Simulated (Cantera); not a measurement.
An isothermal, constant-pressure homogeneous reactor starts with 0.245 % C2H4, 1.57 % O2, 98.2 % N2, at 1500 K and 11.0 bar.

Computed with Cantera and GRI-Mech 3.0 (53 species, 325 reactions). GRI-Mech 3.0 was tuned for natural gas; its chemistry of ethylene as a main component is partial and can be far from experiment.

Question: Predict: x(O2) at 2.00 s; x(HO2) at 2.00 s; x(NO) at 2.00 s; x(CO) at 2.00 s.

Answer: 
| Property | Value |
|---|---|
| x(O2) at 2.00 s | 0.00834 (gas-phase equilibrium 0.00821) |
| x(HO2) at 2.00 s | 6.97e-9 (gas-phase equilibrium 6.88e-9) |
| x(NO) at 2.00 s | 1.53e-6 (gas-phase equilibrium 0.000271) |
| x(CO) at 2.00 s | 7.98e-8 (gas-phase equilibrium 8.05e-8) |
